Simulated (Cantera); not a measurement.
An isothermal, constant-pressure homogeneous reactor starts with 0.207 % C₂H₄, 1.18 % O₂, 98.6 % N₂, equivalence ratio 0.53, at 1150 K and 101000 Pa.

Detailed kinetics in Cantera: GRI-Mech 3.0 (53 species, 325 reactions). GRI-Mech 3.0 was tuned for natural gas; its chemistry of ethylene as a main component is partial and can be far from experiment.

One state of this run: x C₂H₄ = <1e-12; x O₂ = 0.00563; x NO = 9.78e-8; x CO₂ = 0.00412; x CH₂CO = <1e-12; x HO₂ = 1.35e-7. x: mole fraction; the columns are a selection and need not sum to one.

### Question
Which value of t (s) does it belong to?
A. 0.000343
B. 0.00458
C. 0.00125
D. 0.224

### Answer
D, 0.224
